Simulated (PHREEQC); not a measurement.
PHREEQC input (ion-association model, wateq4f.dat):

```
SOLUTION 1
  temp 20
  units mol/kgw
  pH 7 charge
  C(4) 0.0017
  K 0.0017
  F 0.0032
  Na 0.0032
  Cl 0.015
  Li 0.015
END
```

Output (species under 1e-10 mol/kgw left out):

```
Initial solution 1.

-----------------------------Solution composition------------------------------

	Elements           Molality       Moles

	C(4)              1.700e-03   1.700e-03
	Cl                1.500e-02   1.500e-02
	F                 3.200e-03   3.200e-03
	K                 1.700e-03   1.700e-03
	Li                1.500e-02   1.500e-02
	Na                3.200e-03   3.200e-03

----------------------------Description of solution----------------------------

                                       pH  =   8.243      Charge balance
                                       pe  =   4.000
                        Activity of water  =   0.999
                 Ionic strength (mol/kgw)  =   1.991e-02
                       Mass of water (kg)  =   1.000e+00
                 Total alkalinity (eq/kg)  =   1.700e-03
                       Total CO2 (mol/kg)  =   1.700e-03
                       Temperature (°C)  =  20.00
                  Electrical balance (eq)  =   5.299e-17
 Percent error, 100*(Cat-|An|)/(Cat+|An|)  =   0.00
                               Iterations  =   6
                                  Total H  = 1.110141e+02
                                  Total O  = 5.551130e+01

----------------------------Distribution of species----------------------------

                                               Log       Log       Log    mole V
   Species          Molality    Activity  Molality  Activity     Gamma  cm³/mol

   OH-             1.367e-06   1.187e-06    -5.864    -5.926    -0.061     (0)
   H+              6.421e-09   5.718e-09    -8.192    -8.243    -0.050      0.00
   H2O             5.551e+01   9.993e-01     1.744    -0.000     0.000     18.05
C(4)          1.700e-03
   HCO3-           1.659e-03   1.455e-03    -2.780    -2.837    -0.057     (0)
   CO2             1.996e-05   2.005e-05    -4.700    -4.698     0.002     (0)
   CO3-2           1.813e-05   1.072e-05    -4.742    -4.970    -0.228     (0)
   NaHCO3          2.271e-06   2.281e-06    -5.644    -5.642     0.002     (0)
   NaCO3-          4.911e-07   4.306e-07    -6.309    -6.366    -0.057     (0)
Cl            1.500e-02
   Cl-             1.500e-02   1.303e-02    -1.824    -1.885    -0.061     (0)
F             3.200e-03
   F-              3.196e-03   2.774e-03    -2.495    -2.557    -0.061     (0)
   NaF             4.432e-06   4.452e-06    -5.353    -5.351     0.002     (0)
   HF              2.166e-08   2.176e-08    -7.664    -7.662     0.002     (0)
   HF2-            2.559e-10   2.221e-10    -9.592    -9.653    -0.061     (0)
K             1.700e-03
   K+              1.700e-03   1.477e-03    -2.770    -2.831    -0.061     (0)
Li            1.500e-02
   Li+             1.500e-02   1.319e-02    -1.824    -1.880    -0.056     (0)
Na            3.200e-03
   Na+             3.193e-03   2.789e-03    -2.496    -2.555    -0.059     (0)
   NaF             4.432e-06   4.452e-06    -5.353    -5.351     0.002     (0)
   NaHCO3          2.271e-06   2.281e-06    -5.644    -5.642     0.002     (0)
   NaCO3-          4.911e-07   4.306e-07    -6.309    -6.366    -0.057     (0)

------------------------------Saturation indices-------------------------------

  Phase               SI** log IAP   log K(293 K,   1 atm)

  CO2(g)           -3.29     -4.70   -1.41  CO2
  H2(g)           -24.49    -27.61   -3.13  H2
  H2O(g)           -1.64     -0.00    1.64  H2O
  Halite           -6.01     -4.44    1.57  NaCl
  Nahcolite        -4.80     -5.39   -0.59  NaHCO3
  Natron           -8.57    -10.08   -1.51  Na2CO3:10H2O
  O2(g)           -35.94    -38.79   -2.85  O2
  Thermonatrite   -10.24    -10.08    0.16  Na2CO3:H2O
  Trona           -14.90    -15.47   -0.57  NaHCO3:Na2CO3:2H2O

**For a gas, SI = log10(fugacity). Fugacity = pressure * phi / 1 atm.
  For ideal gases, phi = 1.
```

This is a speciation only: nothing precipitates in the calculation. Complexes and solids missing from the database can't appear. Rows of some solids may be left out of the saturation table. The pe isn't typed and stays at its default of 4, so the indices of metals, sulfur and redox gases mean little.
